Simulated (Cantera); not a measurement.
Cantera run, input and output.

```python
import numpy as np
import cantera as ct

gas = ct.Solution("gri30.yaml")
gas.TPX = 1498, 101325, {'CH4': 1, 'CO2': 2, 'N2': 0.058}
reactor = ct.IdealGasConstPressureReactor(gas, energy="off", clone=False)
net = ct.ReactorNet([reactor])
net.rtol, net.atol = 1e-08, 1e-18
show = ['CH4', 'CO2', 'OH', 'CH2', 'HCO', 'H', 'CO']
times = np.geomspace(5e-05, 7, 15)

steps = ct.SolutionArray(gas, extra=["t"])
rows = []
print(f"{'t/s':>10s}{'T/K':>9s}{'P/Pa':>11s}" + "".join(f"{s:>11s}" for s in show))
for t in times:
    while net.time < t:
        t_next = net.step()
        steps.append(gas.state, t=t_next)
    rows.append([np.interp(t, steps.t, y) for y in (steps.T, steps.P, *steps(*show).X.T)])
    print(f"{t:10.3e}{rows[-1][0]:9.1f}{rows[-1][1]:11.4g}" + "".join(f"{x:11.3e}" for x in rows[-1][2:]))
rate = np.gradient(steps.T, steps.t)
print("integrator steps:", len(steps.t))
if steps.T.max() > steps.T[0] + 200:
    print(f"time of steepest temperature rise: {steps.t[rate.argmax()]:.4e} s")
gas.TPX = 1498, 101325, {'CH4': 1, 'CO2': 2, 'N2': 0.058}
gas.equilibrate("TP")
print(f"equilibrium (TP): T = {gas.T:.1f} K  " + "  ".join(f"{s} {gas[s].X[0]:.3e}" for s in show))
```

Output:

```
       t/s      T/K       P/Pa        CH4        CO2         OH        CH2        HCO          H         CO
 5.000e-05   1498.0  1.013e+05  3.270e-01  6.540e-01  3.354e-10  2.668e-11  5.477e-15  2.628e-08  1.871e-07
 1.166e-04   1498.0  1.013e+05  3.270e-01  6.540e-01  3.502e-10  1.289e-10  1.181e-13  2.744e-08  4.488e-07
 2.717e-04   1498.0  1.013e+05  3.269e-01  6.540e-01  3.988e-10  4.421e-10  1.947e-12  3.125e-08  1.155e-06
 6.334e-04   1498.0  1.013e+05  3.268e-01  6.540e-01  4.708e-10  8.051e-10  1.434e-11  3.686e-08  3.233e-06
 1.477e-03   1498.0  1.013e+05  3.264e-01  6.539e-01  6.024e-10  1.239e-09  6.279e-11  4.703e-08  9.508e-06
 3.442e-03   1498.0  1.013e+05  3.254e-01  6.538e-01  9.916e-10  2.121e-09  2.301e-10  7.686e-08  3.256e-05
 8.025e-03   1498.0  1.013e+05  3.226e-01  6.531e-01  2.246e-09  3.526e-09  5.708e-10  1.711e-07  1.409e-04
 1.871e-02   1498.0  1.013e+05  3.148e-01  6.499e-01  5.948e-09  4.385e-09  7.912e-10  4.338e-07  7.051e-04
 4.361e-02   1498.0  1.013e+05  2.967e-01  6.391e-01  1.419e-08  3.796e-09  7.168e-10  9.402e-07  3.402e-03
 1.017e-01   1498.0  1.013e+05  2.635e-01  6.113e-01  3.071e-08  3.157e-09  6.186e-10  1.663e-06  1.429e-02
 2.370e-01   1498.0  1.013e+05  2.099e-01  5.492e-01  6.603e-08  3.267e-09  6.752e-10  2.429e-06  4.953e-02
 5.525e-01   1498.0  1.013e+05  1.347e-01  4.314e-01  1.453e-07  5.024e-09  1.088e-09  3.061e-06  1.313e-01
 1.288e+00   1498.0  1.013e+05  6.094e-02  2.948e-01  2.671e-07  7.966e-09  1.999e-09  4.133e-06  2.372e-01
 3.003e+00   1498.0  1.013e+05  3.006e-02  2.196e-01  2.913e-07  6.171e-09  3.344e-09  6.017e-06  3.150e-01
 7.000e+00   1498.0  1.013e+05  2.441e-02  1.715e-01  2.230e-07  2.977e-09  4.523e-09  6.986e-06  3.847e-01
integrator steps: 1513
equilibrium (TP): T = 1498.0 K  CH4 4.385e-07  CO2 8.201e-02  OH 1.066e-07  CH2 7.741e-15  HCO 7.649e-09  H 9.091e-06  CO 5.111e-01
```

Computed with Cantera and GRI-Mech 3.0 (53 species, 325 reactions).
